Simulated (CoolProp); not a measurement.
The fluid at 381.87 K and 0.196 MPa flows at 4.3 m/s in a round tube of 20 mm bore and 0.25 µm roughness, fully developed (64/Re and Nu = 3.66 if laminar; Colebrook and Gnielinski if turbulent). The same conditions are run with several fluids, on thermodynamics alone (safety and materials aside).

Values from CoolProp's reference Helmholtz-energy equation of state of each fluid (R1234ze(E): Thol 2016; CF4 (R14): Platzer 1990; CH2F2 (R32): Tillner-Roth 1997; R407C: Lemmon 2003; R404A: Lemmon 2003). The equations of Platzer and Polt are older, rougher fits. Blends and air are pseudo-pure fits.

```tsv
fluid	Reynolds number	Darcy friction factor	pressure drop (Pa/m)	heat-transfer coefficient (W/(m² K))	mass flow (kg/h)
R1234ze(E)	39100	0.0221	73.4	94.2	34.9
CF4 (R14)	22000	0.0253	63.7	65.2	26.5
CH2F2 (R32)	16400	___	___	48.7	___
R407C	29300	___	___	___	26.2
R404A	34000	0.0228	64.5	81.7	29.7
```

Some entries are withheld; supply them.


- CH2F2 (R32), Darcy friction factor: 0.0272
- CH2F2 (R32), pressure drop (Pa/m): 40.8
- CH2F2 (R32), mass flow (kg/h): 15.8
- R407C, Darcy friction factor: 0.0236
- R407C, pressure drop (Pa/m): 58.9
- R407C, heat-transfer coefficient (W/(m² K)): 71.6

Transport values come from each fluid's own correlations; those of R1234ze(E), CF4 (R14), CH2F2 (R32) are estimates that may be off by 10 % or more.
